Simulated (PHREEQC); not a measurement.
Part of a PHREEQC output (ion-association model, phreeqc.dat) (species under 1e-09 mol/kgw left out):

```
Initial solution 1.

-----------------------------Solution composition------------------------------

	Elements           Molality       Moles

	Cu(2)             2.500e-01   2.500e-01
	N(5)              5.000e-01   5.000e-01
	Na                1.960e-02   1.960e-02
	S(6)              1.498e-01   1.498e-01

----------------------------Description of solution----------------------------

                                       pH  =   0.837      Charge balance
                                       pe  =   4.000
    Specific Conductance (µS/cm,  25°C)  = 82357
                        Density (g/cm³)  =   1.04400
                               Volume (L)  =   1.01726
                        Activity of water  =   0.982
                 Ionic strength (mol/kgw)  =   8.865e-01
                       Mass of water (kg)  =   1.000e+00
                 Total alkalinity (eq/kg)  =  -2.800e-01
                       Temperature (°C)  =  25.00
                  Electrical balance (eq)  =  -3.705e-15
 Percent error, 100*(Cat-|An|)/(Cat+|An|)  =  -0.00
                               Iterations  =  11
                                  Total H  = 1.112924e+02
                                  Total O  = 5.760542e+01

----------------------------Distribution of species----------------------------

                                               Log       Log       Log    mole V
   Species          Molality    Activity  Molality  Activity     Gamma  cm³/mol

   H+              1.948e-01   1.454e-01    -0.710    -0.837    -0.127      0.00
   H2O             5.551e+01   9.817e-01     1.744    -0.008     0.000     18.07
Cu(2)         2.500e-01
   Cu+2            2.146e-01   4.561e-02    -0.668    -1.341    -0.673    -25.18
   CuSO4           3.538e-02   4.339e-02    -1.451    -1.363     0.089     13.09
   CuOH+           5.047e-09   3.079e-09    -8.297    -8.512    -0.215     (0)
N(5)          5.000e-01
   NO3-            5.000e-01   2.818e-01    -0.301    -0.550    -0.249     30.43
Na            1.960e-02
   Na+             1.911e-02   1.386e-02    -1.719    -1.858    -0.140     -0.37
   NaSO4-          4.896e-04   3.236e-04    -3.310    -3.490    -0.180     22.40
S(6)          1.498e-01
   HSO4-           8.521e-02   6.589e-02    -1.070    -1.181    -0.112     41.06
   CuSO4           3.538e-02   4.339e-02    -1.451    -1.363     0.089     13.09
   SO4-2           2.872e-02   4.660e-03    -1.542    -2.332    -0.790     17.95
   NaSO4-          4.896e-04   3.236e-04    -3.310    -3.490    -0.180     22.40

------------------------------Saturation indices-------------------------------

  Phase               SI** log IAP   log K(298 K,   1 atm)

  H2(g)            -9.72    -12.82   -3.10  H2
  H2O(g)           -1.51     -0.01    1.50  H2O
  O2(g)           -63.85    -66.75   -2.89  O2

**For a gas, SI = log10(fugacity). Fugacity = pressure * phi / 1 atm.
  For ideal gases, phi = 1.
```

What share of the Cu does its main species hold, and what mean charge does dissolved Cu carry?

Cu+2 holds 86 % of the Cu; over all its species the charge per Cu is 1.72.

This is a speciation only: nothing precipitates in the calculation. The ionic strength is past about 0.7 mol/kgw, beyond the range of this activity model, so the values are rough. Species that the database lacks are ignored. Rows of some solids may be left out of the saturation table. The pe isn't typed and stays at its default of 4, so the indices of metals, sulfur and redox gases mean little.
